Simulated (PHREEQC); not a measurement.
## Acid mine or pickling water (model solution)

Synthetic water in mg/kgw, 25 °C, pH 2.73, pe 11.3:

```
constituent  mg/kgw
-----------  ------
Na             70.2
K             0.411
Ca             30.7
Mg             9.36
Cl             74.2
S(6) as SO4     354
Li           0.0692
Al             5.22
```

Na is adjusted to close the charge balance.
Valence states are taken as typed.

Computed with PHREEQC (ion-association model, wateq4f.dat).

Question: Give the saturation index SI = log(IAP/K) of Gibbsite (Al(OH)3), Epsomite (MgSO4:7H2O), Gypsum (CaSO4:2H2O), Boehmite (AlOOH), before anything precipitates. Which could form?

Answer: Gibbsite -4.61; Epsomite -4.30; Gypsum -1.55; Boehmite -5.08. All of them are undersaturated. (pH 2.73.)

A positive SI says that a solid can form, not how fast.
